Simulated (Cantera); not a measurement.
A Cantera script and what it prints.

```python
import numpy as np
import cantera as ct

gas_names = """
    H2O Li H2O2
""".split()
cond_names = """
    Li2O(s) Li2O(L)
""".split()


def load(file, names, dense=False):
    # The tables refer to 1 bar. Condensed volumes are neglected.
    table = {s.name: s for s in ct.Species.list_from_file(file)}
    out = []
    for n in names:
        d = dict(table[n].input_data)
        d["thermo"] = dict(d["thermo"], **{"reference-pressure": 1e5})
        if dense:
            d["equation-of-state"] = {"model": "constant-volume", "density": "1e6 g/cm^3"}
        out.append(ct.Species.from_dict(d))
    return out


species = {s.name: s for s in load("nasa_gas.yaml", gas_names) + load("nasa_condensed.yaml", cond_names)}
# Each term lists the table entries of one substance; the one whose range holds T is used.
reactions = {
    'Li2O + H2O(g) = 2 Li(g) + H2O2(g)':
        [(-1, ['Li2O(s)', 'Li2O(L)']), (-1, ['H2O']), (2, ['Li']), (1, ['H2O2'])],
}


def pick(names, T):
    return next(species[n] for n in names if species[n].thermo.min_temp <= T <= species[n].thermo.max_temp)


results = []
for label, terms in reactions.items():
    print(label)
    print("     T/K   dH/kJ  dS/(J/K)   dG/kJ   log10 K")
    for T in [1500, 1525, 1550, 1575, 1600, 1625, 1650]:
        used = [(nu, pick(names, T)) for nu, names in terms]
        dH = sum(nu * s.thermo.h(T) for nu, s in used) / 1e6
        dS = sum(nu * s.thermo.s(T) for nu, s in used) / 1e3
        dG = dH - T * dS / 1e3
        logK = -dG * 1e6 / (ct.gas_constant * T * np.log(10))
        results.append((label, T, dH, dS, dG, logK, [s.name for _, s in used]))
        print(f"{T:8g} {dH:8.1f} {dS:8.1f} {dG:8.1f} {logK:8.2f}")
```

It prints:

```
Li2O + H2O(g) = 2 Li(g) + H2O2(g)
     T/K   dH/kJ  dS/(J/K)   dG/kJ   log10 K
    1500    997.1    256.9    611.6   -21.30
    1525    996.2    256.4    605.2   -20.73
    1550    995.4    255.9    598.8   -20.18
    1575    994.6    255.3    592.4   -19.65
    1600    993.7    254.8    586.1   -19.13
    1625    992.9    254.3    579.7   -18.63
    1650    992.0    253.7    573.3   -18.15
```

Cantera with NASA thermochemical tables; ideal gases at 1 bar, condensed phases pure. Condensed species are held in their standard states even where they would react or evaporate.
